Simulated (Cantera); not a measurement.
# Dilute partial oxidation

An isothermal, constant-pressure homogeneous reactor starts with C2H4 : O2 : N2 = 0.011 : 0.022 : 1 (molar parts), at 1375 K and 250000 Pa.

Cantera simulation using GRI-Mech 3.0 (53 species, 325 reactions); the numbers are that mechanism's predictions, not measurements. GRI-Mech 3.0 was tuned for natural gas; its chemistry of ethylene as a main component is partial and can be far from experiment. The temperature is held fixed by assumption; the heat of reaction is taken as removed at once.

| t (s) | x C2H4 | x O2 | x HCO | x C2H6 | x CO2 |
|---|---|---|---|---|---|
| 2.00e-5 | 0.0106 | 0.0213 | 1.07e-10 | <1e-12 | <1e-12 |
| 5.91e-5 | 0.0106 | 0.0213 | 9.82e-8 | 5.70e-9 | 4.43e-9 |
| 0.000175 | 0.00263 | 0.0111 | 2.25e-6 | 7.14e-5 | 0.000824 |
| 0.000516 | 0.000415 | 0.00526 | 3.22e-7 | 2.86e-5 | 0.00192 |
| 0.00152 | 1.66e-5 | 0.00152 | 5.43e-8 | 2.85e-6 | 0.00338 |
| 0.00451 | 2.94e-6 | 0.000237 | 3.14e-9 | 6.35e-7 | 0.00473 |
| 0.0133 | 2.16e-6 | 8.63e-5 | 7.50e-10 | 2.97e-7 | 0.00520 |
| 0.0393 | 1.11e-6 | 3.14e-5 | 2.53e-10 | 1.05e-7 | 0.00558 |
| 0.116 | 5.34e-7 | 1.05e-5 | 8.97e-11 | 2.80e-8 | 0.00592 |
| 0.344 | 3.43e-7 | 3.09e-6 | 3.52e-11 | 6.39e-9 | 0.00624 |
| 1.02 | 3.16e-7 | 5.40e-7 | 2.00e-11 | 2.28e-9 | 0.00662 |
| 3.00 | 3.36e-7 | 1.06e-8 | 1.74e-11 | 1.62e-9 | 0.00724 |
x: mole fraction; the columns are a selection and need not sum to one.

Equilibrium at this temperature and pressure: C2H4 <1e-12, O2 <1e-12, HCO 1.75e-11, C2H6 <1e-12, CO2 0.00864 (gas phase only).
